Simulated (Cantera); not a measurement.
Input: 1 mol TiCl4, 7.5 mol NH3, held at 1330 Pa.

Equilibrium computed with Cantera from the NASA thermochemical tables; the gas is ideal and each condensed phase is pure. Candidate condensed phases: NH4Cl, Ti, TiCl2, TiCl3, TiCl4, TiN; 17 gas species. The tables' values for TiCl2 are old estimates; treat these amounts as uncertain. TiN: taken at fixed stoichiometry. Rates play no part.

At 1325 °C, list the 6 most abundant gas species with their mole fractions, and the condensed phases.

H2 0.565, HCl 0.232, N2 0.199, TiCl3 0.00295, H 0.000347, TiCl4 0.000178. Condensed: TiN(s).
